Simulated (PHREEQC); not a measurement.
0.13 g of hydrous ferric oxide (600 m²/g; 0.2 weak and 0.005 strong sites per Fe, Dzombak-Morel constants, diffuse double layer) in 1 kg of water with 0.01 mol/kgw of an inert sodium salt and 4.5e-05 mol/kgw NaF and 0.00028 mol/kgw CdCl2, at 25 °C; the pH is set by adding NaOH or the inert anion's acid. Oxygen is held at 0.21 atm. No CO2 enters from the air. Nothing may precipitate in this run.

Base run: PHREEQC, ion-association model, wateq4f.dat. Each further column changes one thing. The table gives Cd sorbed (%).

| pH | base | no electrostatic term (-no_edl) | background salt from 0.01 to 0.001 mol/kgw | oxide from 0.13 to 0.65 g/kgw |
|---|---|---|---|---|
| 4 | 0.0 | 0.0 | 0.0 | 0.0 |
| 4.5 | 0.0 | 0.1 | 0.0 | 0.2 |
| 5.5 | 1.2 | 2.0 | 1.2 | 5.4 |
| 6 | 2.5 | 3.6 | 2.5 | 11.8 |
| 7 | 11.6 | 35.9 | 12.0 | 44.8 |
| 7.5 | 26.3 | 64.7 | 26.7 | 79.8 |
| 8.5 | 49.4 | 89.4 | 48.7 | 99.6 |
| 9 | 53.4 | 93.0 | 52.4 | 99.9 |
| 10 | 55.0 | 92.7 | 54.0 | 100.0 |
| 10.5 | 54.5 | 86.3 | 53.8 | 100.0 |
| 11.5 | 52.7 | 32.2 | 53.0 | 100.0 |
| 12 | 50.9 | 7.8 | 51.5 | 100.0 |

In at least one series the solution becomes supersaturated in solids that the run did not let form, among them Cd(OH)2.
